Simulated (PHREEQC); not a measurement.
Dissolve 0.017 mol/kgw KOH, 0.17 mol/kgw Al(NO3)3 and 0.00011 mol/kgw CuSO4 at 44 °C. Closed to the air; pH follows from the charge balance.

All values are PHREEQC results (ion-association model, phreeqc.dat), not measurements.

### Question
Give the saturation index SI = log(IAP/K) of Al(OH)3(a) (Al(OH)3), Gibbsite (Al(OH)3), before anything precipitates. Which could form?

### Answer
Al(OH)3(a) +0.09; Gibbsite +2.61. Supersaturated: Al(OH)3(a), Gibbsite. (pH 3.91.)

The ionic strength is past about 0.7 mol/kgw, beyond the range of this activity model, so the values are rough. Away from 25 °C the constants follow the database's enthalpies or fits; those with neither stay at their 25 °C values.

A positive SI says that a solid can form, not how fast.
